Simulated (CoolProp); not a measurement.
The fluid at 311.27 K and 0.264 MPa is compressed adiabatically to 1.91 MPa with isentropic efficiency 0.6. The same conditions are run with several fluids, on thermodynamics alone (safety and materials aside).

The numbers come from the reference Helmholtz-energy equation of state of each fluid (propylene: Lemmon 2013; R124: de Vries 1995; R1234yf: Lemmon 2022; R143a: Lemmon and Jacobsen 2000) in CoolProp.

**Question.** Rank propylene, R124, R1234yf, R143a by work (kJ/kg), highest first.

**Answer.** propylene (215), R143a (104), R1234yf (72.3), R124 (59.2)

| fluid | final temperature (K) | final density (kg/m³) |
|---|---|---|
| propylene | 439.1 | 24.0 |
| R124 | 401.5 | 97.4 |
| R1234yf | 398.0 | 78.9 |
| R143a | 420.2 | 50.9 |
